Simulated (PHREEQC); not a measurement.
Predominance of Mn at 25 °C: total Mn 0.002 mol/kgw, in an inert sodium salt; pH is set by adding NaOH or an inert acid, and the ionic strength runs from 0.020 to 0.55 mol/kgw over the map. No CO2 enters from the air. The second axis is log10 of total C(4) in mol/kgw; Mn is present as Mn(2), closed to oxygen. Solids allowed: Rhodochrosite, Pyrochroite. Others were left out.  Each point names the form that holds most of the Mn.

All values are PHREEQC results (ion-association model, wateq4f.dat), not measurements.

```
log total C(4) | pH from 4 to 13 in steps of 0.75
    -1 | aacccccccccbb
 -1.42 | aacccccccccbb
 -1.83 | aacccccccccbb
 -2.25 | aaaccccccccbb
 -2.67 | aaacccccccbbb
 -3.08 | aaaaaaaabbbbb
  -3.5 | aaaaaaaabbbbb
 -3.92 | aaaaaaabbbbbb
 -4.33 | aaaaaaabbbbbb
 -4.75 | aaaaaaabbbbbb
 -5.17 | aaaaaaabbbbbb
 -5.58 | aaaaaaabbbbbb
    -6 | aaaaaaabbbbbb
```

Key: a = Mn+2, b = Pyrochroite (solid), c = Rhodochrosite (solid).

Phases and species missing from the database can't appear, and slow reactions may keep a real system off this map.
